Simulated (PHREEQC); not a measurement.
Part of a PHREEQC output (ion-association model, phreeqc.dat) (species under 1e-09 mol/kgw left out):

```
Initial solution 1.

-----------------------------Solution composition------------------------------

	Elements           Molality       Moles

	B                 3.500e-04   3.500e-04
	Cl                1.880e-01   1.880e-01
	Cu(2)             9.400e-02   9.400e-02
	N(5)              6.900e-03   6.900e-03

----------------------------Description of solution----------------------------

                                       pH  =   2.265      Charge balance
                                       pe  =   4.000
    Specific Conductance (µS/cm,  25°C)  = 17799
                        Density (g/cm³)  =   1.00869
                               Volume (L)  =   1.00436
                        Activity of water  =   0.995
                 Ionic strength (mol/kgw)  =   2.642e-01
                       Mass of water (kg)  =   1.000e+00
                 Total alkalinity (eq/kg)  =  -6.900e-03
                       Temperature (°C)  =  25.00
                  Electrical balance (eq)  =   1.507e-12
 Percent error, 100*(Cat-|An|)/(Cat+|An|)  =   0.00
                               Iterations  =   8
                                  Total H  = 1.110204e+02
                                  Total O  = 5.552797e+01

----------------------------Distribution of species----------------------------

                                               Log       Log       Log    mole V
   Species          Molality    Activity  Molality  Activity     Gamma  cm³/mol

   H+              6.900e-03   5.430e-03    -2.161    -2.265    -0.104      0.00
   H2O             5.551e+01   9.952e-01     1.744    -0.002     0.000     18.07
B             3.500e-04
   H3BO3           3.500e-04   3.720e-04    -3.456    -3.430     0.026     39.23
Cl            1.880e-01
   Cl-             1.754e-01   1.219e-01    -0.756    -0.914    -0.158     18.52
   CuCl+           1.161e-02   8.097e-03    -1.935    -2.092    -0.156      1.25
   CuCl2           4.987e-04   5.300e-04    -3.302    -3.276     0.026     31.02
   CuCl3-          3.286e-07   2.292e-07    -6.483    -6.640    -0.156     (0)
Cu(2)         9.400e-02
   Cu+2            8.189e-02   2.468e-02    -1.087    -1.608    -0.521    -25.67
   CuCl+           1.161e-02   8.097e-03    -1.935    -2.092    -0.156      1.25
   CuCl2           4.987e-04   5.300e-04    -3.302    -3.276     0.026     31.02
   CuCl3-          3.286e-07   2.292e-07    -6.483    -6.640    -0.156     (0)
   CuOH+           6.485e-08   4.523e-08    -7.188    -7.345    -0.156     (0)
   Cu2(OH)2+2      3.040e-09   8.952e-10    -8.517    -9.048    -0.531     (0)
N(5)          6.900e-03
   NO3-            6.900e-03   4.622e-03    -2.161    -2.335    -0.174     29.97

------------------------------Saturation indices-------------------------------

  Phase               SI** log IAP   log K(298 K,   1 atm)

  H2(g)           -12.58    -15.68   -3.10  H2
  H2O(g)           -1.50     -0.00    1.50  H2O
  O2(g)           -58.13    -61.02   -2.89  O2

**For a gas, SI = log10(fugacity). Fugacity = pressure * phi / 1 atm.
  For ideal gases, phi = 1.
```

Question: What share of the Cl does its main species hold, and what mean charge does dissolved Cl carry?

Answer: Cl- holds 93 % of the Cl; over all its species the charge per Cl is -0.87.

No solid was allowed to form. Rows of some solids may be left out of the saturation table. The pe isn't typed and stays at its default of 4, so the indices of metals, sulfur and redox gases mean little. The printed conductance leaves out ions that have no diffusion coefficient in the database.
